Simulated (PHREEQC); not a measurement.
A solution holds 0.0044 mol/kgw PbCl2, 0.034 mol/kgw NaCl and 0.27 mol/kgw Zn(NO3)2, at 25 °C. Closed to the air; pH follows from the charge balance.

Computed with PHREEQC (ion-association model, phreeqc.dat).

Question: Give the saturation index SI = log(IAP/K) of Zn(OH)2(e) (Zn(OH)2), Halite (NaCl), Pb(OH)2 (Pb(OH)2), before anything precipitates. Which could form?

Answer: Zn(OH)2(e) -2.75; Halite -4.82; Pb(OH)2 -1.43. All of them are undersaturated. (pH 5.04.)

Ionic strength above about 0.7 mol/kgw puts this run outside the model's range.
